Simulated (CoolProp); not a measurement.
A simple Rankine cycle with R1234ze(E): condensing at 314.15 K, boiler at 2.71 MPa, turbine inlet 419 K, turbine efficiency 0.85, pump efficiency 0.8, no recuperator. Each further row changes one setting.

Model: reference Helmholtz-energy equation of state, Thol 2016, in CoolProp.

```csv
case,thermal efficiency (%),net work (kJ/kg),heat in (kJ/kg),turbine exit temperature (K),volume ratio over the turbine
as stated,9.7,23.8,244,377.8,3.60
condensing temperature 306.15 K,11.1,28.3,255,371.6,4.49
boiler pressure 1.9 MPa,7.3,18.4,253,391.5,2.44
turbine efficiency 0.75,8.5,20.7,244,380.7,3.64
```
